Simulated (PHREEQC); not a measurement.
PHREEQC input (ion-association model, wateq4f.dat):

```
SOLUTION 1
  temp 70
  units mmol/kgw
  pH 7 charge
  S(6) 2.9
  Ni 3.01
  Cl 0.57
  C(4) 45
  Na 45.35
END
```

Output:

```
Initial solution 1.

-----------------------------Solution composition------------------------------

	Elements           Molality       Moles

	C(4)              4.500e-02   4.500e-02
	Cl                5.700e-04   5.700e-04
	Na                4.535e-02   4.535e-02
	Ni                3.010e-03   3.010e-03
	S(6)              2.900e-03   2.900e-03

----------------------------Description of solution----------------------------

                                       pH  =   7.225      Charge balance
                                       pe  =   4.000
                        Activity of water  =   0.998
                 Ionic strength (mol/kgw)  =   4.737e-02
                       Mass of water (kg)  =   1.000e+00
                 Total alkalinity (eq/kg)  =   4.500e-02
                       Total CO2 (mol/kg)  =   4.500e-02
                       Temperature (°C)  =  70.00
                  Electrical balance (eq)  =   6.418e-17
 Percent error, 100*(Cat-|An|)/(Cat+|An|)  =   0.00
                               Iterations  =   8
                                  Total H  = 1.110502e+02
                                  Total O  = 5.564918e+01

----------------------------Distribution of species----------------------------

                                               Log       Log       Log    mole V
   Species          Molality    Activity  Molality  Activity     Gamma  cm³/mol

   OH-             3.227e-06   2.583e-06    -5.491    -5.588    -0.097     (0)
   H+              7.054e-08   5.959e-08    -7.152    -7.225    -0.073      0.00
   H2O             5.551e+01   9.984e-01     1.744    -0.001     0.000     18.43
C(4)          4.500e-02
   HCO3-           3.706e-02   3.033e-02    -1.431    -1.518    -0.087     (0)
   CO2             3.643e-03   3.683e-03    -2.439    -2.434     0.005     (0)
   NiCO3           2.544e-03   2.571e-03    -2.595    -2.590     0.005     (0)
   NaHCO3          6.056e-04   6.123e-04    -3.218    -3.213     0.005     (0)
   Ni(CO3)2-2      3.946e-04   1.694e-04    -3.404    -3.771    -0.367     (0)
   NaCO3-          2.224e-04   1.820e-04    -3.653    -3.740    -0.087     (0)
   CO3-2           8.450e-05   3.790e-05    -4.073    -4.421    -0.348     (0)
   NiHCO3+         4.734e-05   3.832e-05    -4.325    -4.417    -0.092     (0)
Cl            5.700e-04
   Cl-             5.700e-04   4.570e-04    -3.244    -3.340    -0.096     (0)
   NiCl+           1.298e-08   1.051e-08    -7.887    -7.979    -0.092     (0)
   NiCl2           1.724e-11   1.743e-11   -10.763   -10.759     0.005     (0)
H(0)          3.370e-26
   H2              1.685e-26   1.703e-26   -25.773   -25.769     0.005     (0)
Na            4.535e-02
   Na+             4.420e-02   3.590e-02    -1.355    -1.445    -0.090     (0)
   NaHCO3          6.056e-04   6.123e-04    -3.218    -3.213     0.005     (0)
   NaSO4-          3.188e-04   2.609e-04    -3.496    -3.584    -0.087     (0)
   NaCO3-          2.224e-04   1.820e-04    -3.653    -3.740    -0.087     (0)
Ni            3.010e-03
   NiCO3           2.544e-03   2.571e-03    -2.595    -2.590     0.005     (0)
   Ni(CO3)2-2      3.946e-04   1.694e-04    -3.404    -3.771    -0.367     (0)
   NiHCO3+         4.734e-05   3.832e-05    -4.325    -4.417    -0.092     (0)
   Ni+2            2.132e-05   9.152e-06    -4.671    -5.038    -0.367     (0)
   NiSO4           2.797e-06   2.827e-06    -5.553    -5.549     0.005     (0)
   NiOH+           4.086e-07   3.307e-07    -6.389    -6.481    -0.092     (0)
   NiCl+           1.298e-08   1.051e-08    -7.887    -7.979    -0.092     (0)
   Ni(SO4)2-2      2.860e-10   1.228e-10    -9.544    -9.911    -0.367     (0)
   Ni(OH)2         2.541e-10   2.569e-10    -9.595    -9.590     0.005     (0)
   NiCl2           1.724e-11   1.743e-11   -10.763   -10.759     0.005     (0)
   Ni(OH)3-        5.318e-14   4.304e-14   -13.274   -13.366    -0.092     (0)
O(0)          1.176e-28
   O2              5.881e-29   5.945e-29   -28.231   -28.226     0.005     (0)
S(6)          2.900e-03
   SO4-2           2.578e-03   1.132e-03    -2.589    -2.946    -0.358     (0)
   NaSO4-          3.188e-04   2.609e-04    -3.496    -3.584    -0.087     (0)
   NiSO4           2.797e-06   2.827e-06    -5.553    -5.549     0.005     (0)
   HSO4-           2.502e-08   2.027e-08    -7.602    -7.693    -0.091     (0)
   Ni(SO4)2-2      2.860e-10   1.228e-10    -9.544    -9.911    -0.367     (0)

------------------------------Saturation indices-------------------------------

  Phase               SI** log IAP   log K(343 K,   1 atm)

  Bunsenite        -0.74      9.41   10.15  NiO
  CO2(g)           -0.59     -2.43   -1.85  CO2
  H2(g)           -22.45    -25.77   -3.32  H2
  H2O(g)           -0.50     -0.00    0.50  H2O
  Halite           -6.46     -4.79    1.67  NaCl
  Mirabilite       -6.55     -5.84    0.71  Na2SO4:10H2O
  Morenosite       -5.91     -7.99   -2.08  NiSO4:7H2O
  Nahcolite        -2.77     -2.96   -0.19  NaHCO3
  Natron           -7.52     -7.32    0.20  Na2CO3:10H2O
  Ni(OH)2          -4.32      9.41   13.73  Ni(OH)2
  Ni4(OH)6SO4     -11.76     20.24   32.00  Ni4(OH)6SO4
  O2(g)           -25.14    -28.23   -3.09  O2
  Retgersite       -6.05     -7.99   -1.93  NiSO4:6H2O
  Thenardite       -5.60     -5.84   -0.23  Na2SO4
  Thermonatrite    -7.17     -7.31   -0.14  Na2CO3:H2O
  Trona            -7.75    -10.28   -2.53  NaHCO3:Na2CO3:2H2O

**For a gas, SI = log10(fugacity). Fugacity = pressure * phi / 1 atm.
  For ideal gases, phi = 1.
```

This is a speciation only: nothing precipitates in the calculation. At this temperature some constants are extrapolated from 25 °C, and those without enthalpy data are left unchanged. The database's nickel carbonate constants are estimates that later reviews lower a good deal. Rows of some solids may be left out of the saturation table. The pe isn't typed and stays at its default of 4, so the indices of metals, sulfur and redox gases mean little. Solids whose constants lack an enthalpy keep their 25 °C log K in the table.
